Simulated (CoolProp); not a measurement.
The fluid at 293.15 K and 0.0173 MPa is compressed adiabatically to 0.135 MPa with isentropic efficiency 0.9. The same conditions are run with several fluids, on thermodynamics alone (safety and materials aside).

The numbers come from the reference Helmholtz-energy equation of state of each fluid (n-perfluorohexane: Gao 2022; R365MFC: Lemmon 2016; R22: Kamei 1995; R1234ze(Z): Akasaka 2019; carbonyl sulfide: Lemmon 2006) in CoolProp.

```json
[
 {"fluid": "n-perfluorohexane", "work (kJ/kg)": "15.3", "final temperature (K)": "…", "final phase": "two-phase, vapour fraction 0.738", "final density (kg/m³)": "23.7"},
 {"fluid": "R365MFC", "work (kJ/kg)": "…", "final temperature (K)": "…", "final phase": "gas", "final density (kg/m³)": "7.55"},
 {"fluid": "R22", "work (kJ/kg)": "74.4", "final temperature (K)": "399.8", "final phase": "gas", "final density (kg/m³)": "…"},
 {"fluid": "R1234ze(Z)", "work (kJ/kg)": "52.6", "final temperature (K)": "…", "final phase": "gas", "final density (kg/m³)": "…"},
 {"fluid": "carbonyl sulfide", "work (kJ/kg)": "…", "final temperature (K)": "…", "final phase": "gas", "final density (kg/m³)": "2.19"}
]
```

Question: Complete the blanks.

Answer: 
- n-perfluorohexane, final temperature (K): 339.0
- R365MFC, work (kJ/kg): 38.9
- R365MFC, final temperature (K): 334.3
- R22, final density (kg/m³): 3.54
- R1234ze(Z), final temperature (K): 355.8
- R1234ze(Z), final density (kg/m³): 5.35
- carbonyl sulfide, work (kJ/kg): 113
- carbonyl sulfide, final temperature (K): 446.5
